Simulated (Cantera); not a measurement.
Source: NASA polynomial tables (part measured, part estimated), evaluated in Cantera. Values are per mole of reaction as written; species without (g) are pure solids or liquids, kept so even where they would boil at 1 bar. ZrN: taken at fixed stoichiometry.

6 ZrN + 5 O3(g) = 3 N2O(g) + 6 ZrO2

```json
[
 {"T (K)": "300", "ΔH° (kJ)": "-4857.5", "ΔS° (J/K)": "-466.2", "ΔG° (kJ)": "-4717.6", "log10 K": "821.40", "condensed phases": "ZrN(s), ZrO2(monoclinic)"},
 {"T (K)": "2000", "ΔH° (kJ)": "…", "ΔS° (J/K)": "…", "ΔG° (kJ)": "…", "log10 K": "…", "condensed phases": "ZrN(s), ZrO2(tetragonal)"},
 {"T (K)": "2025", "ΔH° (kJ)": "-4813.7", "ΔS° (J/K)": "-415.4", "ΔG° (kJ)": "-3972.6", "log10 K": "102.47", "condensed phases": "ZrN(s), ZrO2(tetragonal)"},
 {"T (K)": "2050", "ΔH° (kJ)": "…", "ΔS° (J/K)": "…", "ΔG° (kJ)": "…", "log10 K": "…", "condensed phases": "ZrN(s), ZrO2(tetragonal)"},
 {"T (K)": "2075", "ΔH° (kJ)": "…", "ΔS° (J/K)": "…", "ΔG° (kJ)": "…", "log10 K": "…", "condensed phases": "ZrN(s), ZrO2(tetragonal)"},
 {"T (K)": "2100", "ΔH° (kJ)": "…", "ΔS° (J/K)": "…", "ΔG° (kJ)": "…", "log10 K": "…", "condensed phases": "ZrN(s), ZrO2(tetragonal)"}
]
```

Question: What belongs in the gaps?

Answer: 
- 2000, ΔH° (kJ): -4811.8
- 2000, ΔS° (J/K): -414.4
- 2000, ΔG° (kJ): -3982.9
- 2000, log10 K: 104.02
- 2050, ΔH° (kJ): -4815.7
- 2050, ΔS° (J/K): -416.4
- 2050, ΔG° (kJ): -3962.2
- 2050, log10 K: 100.95
- 2075, ΔH° (kJ): -4817.8
- 2075, ΔS° (J/K): -417.4
- 2075, ΔG° (kJ): -3951.7
- 2075, log10 K: 99.48
- 2100, ΔH° (kJ): -4820.0
- 2100, ΔS° (J/K): -418.4
- 2100, ΔG° (kJ): -3941.3
- 2100, log10 K: 98.03
